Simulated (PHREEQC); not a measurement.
Part of a PHREEQC output (ion-association model, phreeqc.dat) (species under 1e-09 mol/kgw left out):

```
Initial solution 1.

-----------------------------Solution composition------------------------------

	Elements           Molality       Moles

	C(4)              3.900e-02   3.900e-02
	K                 6.900e-02   6.900e-02
	P                 1.500e-02   1.500e-02

----------------------------Description of solution----------------------------

                                       pH  =   8.352      Charge balance
                                       pe  =   4.000
    Specific Conductance (µS/cm,  25°C)  = 6775
                        Density (g/cm³)  =   1.00180
                               Volume (L)  =   1.00470
                        Activity of water  =   0.998
                 Ionic strength (mol/kgw)  =   8.287e-02
                       Mass of water (kg)  =   1.000e+00
                 Total alkalinity (eq/kg)  =   5.400e-02
                       Total CO2 (mol/kg)  =   3.900e-02
                       Temperature (°C)  =  25.00
                  Electrical balance (eq)  =   1.322e-15
 Percent error, 100*(Cat-|An|)/(Cat+|An|)  =   0.00
                               Iterations  =   8
                                  Total H  = 1.110658e+02
                                  Total O  = 5.568292e+01

----------------------------Distribution of species----------------------------

                                               Log       Log       Log    mole V
   Species          Molality    Activity  Molality  Activity     Gamma  cm³/mol

   OH-             2.929e-06   2.272e-06    -5.533    -5.644    -0.110     -3.78
   H+              5.336e-09   4.445e-09    -8.273    -8.352    -0.079      0.00
   H2O             5.551e+01   9.979e-01     1.744    -0.001     0.000     18.07
C(4)          3.900e-02
   HCO3-           3.792e-02   3.032e-02    -1.421    -1.518    -0.097     25.11
   CO3-2           7.829e-04   3.198e-04    -3.106    -3.495    -0.389     -4.27
   CO2             2.979e-04   3.036e-04    -3.526    -3.518     0.008     34.43
   (CO2)2          1.660e-09   1.692e-09    -8.780    -8.772     0.008     68.87
K             6.900e-02
   K+              6.829e-02   5.312e-02    -1.166    -1.275    -0.109      9.22
   KHPO4-          7.132e-04   5.702e-04    -3.147    -3.244    -0.097     38.45
P             1.500e-02
   HPO4-2          1.379e-02   5.505e-03    -1.860    -2.259    -0.399      7.68
   KHPO4-          7.132e-04   5.702e-04    -3.147    -3.244    -0.097     38.45
   H2PO4-          4.930e-04   3.941e-04    -3.307    -3.404    -0.097     33.54
   PO4-3           5.077e-06   5.583e-07    -5.294    -6.253    -0.959    -21.15

------------------------------Saturation indices-------------------------------

  Phase               SI** log IAP   log K(298 K,   1 atm)

  CO2(g)           -2.05     -3.52   -1.47  CO2
  H2(g)           -24.75    -27.85   -3.10  H2
  H2O(g)           -1.50     -0.00    1.50  H2O
  O2(g)           -33.78    -36.67   -2.89  O2

**For a gas, SI = log10(fugacity). Fugacity = pressure * phi / 1 atm.
  For ideal gases, phi = 1.
```

Q: What share of the C does its main species hold, and what mean charge does dissolved C carry?

A: HCO3- holds 97 % of the C; over all its species the charge per C is -1.01.

This is a speciation only: nothing precipitates in the calculation. Species that the database lacks are ignored. Rows of some solids may be left out of the saturation table. The pe isn't typed and stays at its default of 4, so the indices of metals, sulfur and redox gases mean little.
